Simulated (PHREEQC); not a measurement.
Part of a PHREEQC output (ion-association model, phreeqc.dat) (species under 1e-09 mol/kgw left out):

```
Initial solution 1.

-----------------------------Solution composition------------------------------

	Elements           Molality       Moles

	Mg                1.700e-02   1.700e-02
	Mn(2)             2.000e-01   2.000e-01
	S(6)              2.267e-01   2.267e-01

----------------------------Description of solution----------------------------

                                       pH  =   2.327      Charge balance
                                       pe  =   4.000
    Specific Conductance (µS/cm,  20°C)  = 15375
                        Density (g/cm³)  =   1.02850
                               Volume (L)  =   1.00457
                        Activity of water  =   0.994
                 Ionic strength (mol/kgw)  =   4.555e-01
                       Mass of water (kg)  =   1.000e+00
                 Total alkalinity (eq/kg)  =  -1.940e-02
                       Temperature (°C)  =  20.00
                  Electrical balance (eq)  =   1.177e-09
 Percent error, 100*(Cat-|An|)/(Cat+|An|)  =   0.00
                               Iterations  =  25
                                  Total H  = 1.110318e+02
                                  Total O  = 5.641302e+01

----------------------------Distribution of species----------------------------

                                               Log       Log       Log    mole V
   Species          Molality    Activity  Molality  Activity     Gamma  cm³/mol

   H+              6.130e-03   4.713e-03    -2.213    -2.327    -0.114      0.00
   H2O             5.551e+01   9.941e-01     1.744    -0.003     0.000     18.05
Mg            1.700e-02
   MgSO4           9.630e-03   1.069e-02    -2.016    -1.971     0.046      5.63
   Mg+2            7.370e-03   2.201e-03    -2.133    -2.657    -0.525    -20.46
Mn(2)         2.000e-01
   Mn+2            1.059e-01   2.742e-02    -0.975    -1.562    -0.587    -16.87
   MnSO4           9.414e-02   1.046e-01    -1.026    -0.981     0.046     24.92
S(6)          2.267e-01
   SO4-2           1.097e-01   2.363e-02    -0.960    -1.627    -0.667     16.12
   MnSO4           9.414e-02   1.046e-01    -1.026    -0.981     0.046     24.92
   HSO4-           1.327e-02   9.732e-03    -1.877    -2.012    -0.135     40.46
   MgSO4           9.630e-03   1.069e-02    -2.016    -1.971     0.046      5.63

------------------------------Saturation indices-------------------------------

  Phase               SI** log IAP   log K(293 K,   1 atm)

  H2(g)           -12.69    -15.78   -3.09  H2
  H2O(g)           -1.64     -0.00    1.63  H2O
  Hausmannite     -40.37     21.92   62.29  Mn3O4
  Manganite       -15.93      9.41   25.34  MnOOH
  O2(g)           -59.61    -62.46   -2.85  O2
  Pyrochroite     -12.11      3.09   15.20  Mn(OH)2
  Pyrolusite      -26.46     15.74   42.19  MnO2:H2O

**For a gas, SI = log10(fugacity). Fugacity = pressure * phi / 1 atm.
  For ideal gases, phi = 1.
```

Question: What share of the Mn does its main species hold, and what mean charge does dissolved Mn carry?

Answer: Mn+2 holds 53 % of the Mn; over all its species the charge per Mn is 1.06.

No solid was allowed to form. Rows of some solids may be left out of the saturation table. The pe isn't typed and stays at its default of 4, so the indices of metals, sulfur and redox gases mean little.
